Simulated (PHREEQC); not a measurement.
PHREEQC input (ion-association model, phreeqc.dat):

```
SOLUTION 1
  temp 25
  units mol/kgw
  pH 7 charge
  N(5) 0.0168
  Cu(2) 0.0084
  S(6) 0.0022
  Zn 0.0022
  F 0.1
END
```

Output (species under 1e-10 mol/kgw left out):

```
Initial solution 1.

-----------------------------Solution composition------------------------------

	Elements           Molality       Moles

	Cu(2)             8.400e-03   8.400e-03
	F                 1.000e-01   1.000e-01
	N(5)              1.680e-02   1.680e-02
	S(6)              2.200e-03   2.200e-03
	Zn                2.200e-03   2.200e-03

----------------------------Description of solution----------------------------

                                       pH  =   2.045      Charge balance
                                       pe  =   4.000
    Specific Conductance (µS/cm,  25°C)  = 5614
                        Density (g/cm³)  =   0.99954
                               Volume (L)  =   1.00440
                        Activity of water  =   0.998
                 Ionic strength (mol/kgw)  =   4.048e-02
                       Mass of water (kg)  =   1.000e+00
                 Total alkalinity (eq/kg)  =  -1.000e-01
                       Temperature (°C)  =  25.00
                  Electrical balance (eq)  =  -2.079e-15
 Percent error, 100*(Cat-|An|)/(Cat+|An|)  =  -0.00
                               Iterations  =   8
                                  Total H  = 1.111124e+02
                                  Total O  = 5.556542e+01

----------------------------Distribution of species----------------------------

                                               Log       Log       Log    mole V
   Species          Molality    Activity  Molality  Activity     Gamma  cm³/mol

   H+              1.047e-02   9.024e-03    -1.980    -2.045    -0.064      0.00
   H2O             5.551e+01   9.977e-01     1.744    -0.001     0.000     18.07
Cu(2)         8.400e-03
   Cu+2            7.455e-03   3.789e-03    -2.128    -2.421    -0.294    -26.16
   CuF+            5.331e-04   4.442e-04    -3.273    -3.352    -0.079     (0)
   CuSO4           4.122e-04   4.160e-04    -3.385    -3.381     0.004     13.09
   CuOH+           5.050e-09   4.189e-09    -8.297    -8.378    -0.081     (0)
F             1.000e-01
   HF              8.638e-02   8.719e-02    -1.064    -1.060     0.004     12.50
   F-              7.806e-03   6.443e-03    -2.108    -2.191    -0.083     -1.16
   HF2-            2.587e-03   2.155e-03    -2.587    -2.666    -0.079     22.22
   CuF+            5.331e-04   4.442e-04    -3.273    -3.352    -0.079     (0)
   ZnF+            1.058e-04   8.820e-05    -3.975    -4.055    -0.079     (0)
N(5)          1.680e-02
   NO3-            1.680e-02   1.379e-02    -1.775    -1.860    -0.086     29.65
S(6)          2.200e-03
   SO4-2           1.098e-03   5.378e-04    -2.959    -3.269    -0.310     15.15
   HSO4-           5.662e-04   4.718e-04    -3.247    -3.326    -0.079     40.43
   CuSO4           4.122e-04   4.160e-04    -3.385    -3.381     0.004     13.09
   ZnSO4           1.210e-04   1.222e-04    -3.917    -3.913     0.004     21.71
   Zn(SO4)2-2      1.108e-06   5.340e-07    -5.955    -6.272    -0.317    -12.20
Zn            2.200e-03
   Zn+2            1.972e-03   9.691e-04    -2.705    -3.014    -0.309    -24.90
   ZnSO4           1.210e-04   1.222e-04    -3.917    -3.913     0.004     21.71
   ZnF+            1.058e-04   8.820e-05    -3.975    -4.055    -0.079     (0)
   Zn(SO4)2-2      1.108e-06   5.340e-07    -5.955    -6.272    -0.317    -12.20
   ZnOH+           1.410e-10   1.175e-10    -9.851    -9.930    -0.079     (0)

------------------------------Saturation indices-------------------------------

  Phase               SI** log IAP   log K(298 K,   1 atm)

  H2(g)           -12.14    -15.24   -3.10  H2
  H2O(g)           -1.50     -0.00    1.50  H2O
  O2(g)           -59.01    -61.90   -2.89  O2
  Zn(OH)2(e)      -10.43      1.07   11.50  Zn(OH)2

**For a gas, SI = log10(fugacity). Fugacity = pressure * phi / 1 atm.
  For ideal gases, phi = 1.
```

Precipitation was switched off in this run. Species that the database lacks are ignored. Rows of some solids may be left out of the saturation table. The pe isn't typed and stays at its default of 4, so the indices of metals, sulfur and redox gases mean little. The printed conductance leaves out ions that have no diffusion coefficient in the database.
